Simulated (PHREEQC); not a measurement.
Part of a PHREEQC output (ion-association model, wateq4f.dat) (species under 1e-09 mol/kgw left out):

```
Initial solution 1.

-----------------------------Solution composition------------------------------

	Elements           Molality       Moles

	F                 1.460e-01   1.460e-01
	N(-3)             6.200e-02   6.200e-02

----------------------------Description of solution----------------------------

                                       pH  =   3.392      Charge balance
                                       pe  =   4.000
                        Activity of water  =   0.997
                 Ionic strength (mol/kgw)  =   6.249e-02
                       Mass of water (kg)  =   1.000e+00
                 Total alkalinity (eq/kg)  =  -8.400e-02
                       Temperature (°C)  =  80.00
                  Electrical balance (eq)  =  -3.141e-12
 Percent error, 100*(Cat-|An|)/(Cat+|An|)  =  -0.00
                               Iterations  =   8
                                  Total H  = 1.113444e+02
                                  Total O  = 5.550622e+01

----------------------------Distribution of species----------------------------

                                               Log       Log       Log    mole V
   Species          Molality    Activity  Molality  Activity     Gamma  cm³/mol

   H+              4.893e-04   4.060e-04    -3.310    -3.392    -0.081      0.00
   H2O             5.551e+01   9.967e-01     1.744    -0.001     0.000     18.54
F             1.460e-01
   HF              6.677e-02   6.773e-02    -1.175    -1.169     0.006     (0)
   F-              4.843e-02   3.758e-02    -1.315    -1.425    -0.110     (0)
   HF2-            1.406e-02   1.091e-02    -1.852    -1.962    -0.110     (0)
   H2F2            1.345e-03   1.364e-03    -2.871    -2.865     0.006     (0)
N(-3)         6.200e-02
   NH4+            6.200e-02   4.885e-02    -1.208    -1.311    -0.104     (0)
   NH3             1.779e-06   1.779e-06    -5.750    -5.750     0.000     (0)

------------------------------Saturation indices-------------------------------

  Phase               SI** log IAP   log K(353 K,   1 atm)

  H2(g)           -14.78    -18.13   -3.35  H2
  H2O(g)           -0.31     -0.00    0.31  H2O
  NH3(g)           -6.59     -5.75    0.84  NH3
  O2(g)           -38.02    -41.13   -3.11  O2

**For a gas, SI = log10(fugacity). Fugacity = pressure * phi / 1 atm.
  For ideal gases, phi = 1.
```

Task: What share of the F does its main species hold, and what mean charge does dissolved F carry?

Result: HF holds 46 % of the F; over all its species the charge per F is -0.43.

No solid was allowed to form. Species that the database lacks are ignored. Away from 25 °C the constants follow the database's enthalpies or fits; those with neither stay at their 25 °C values. Rows of some solids may be left out of the saturation table. The pe isn't typed and stays at its default of 4, so the indices of metals, sulfur and redox gases mean little. Solids whose constants lack an enthalpy keep their 25 °C log K in the table.
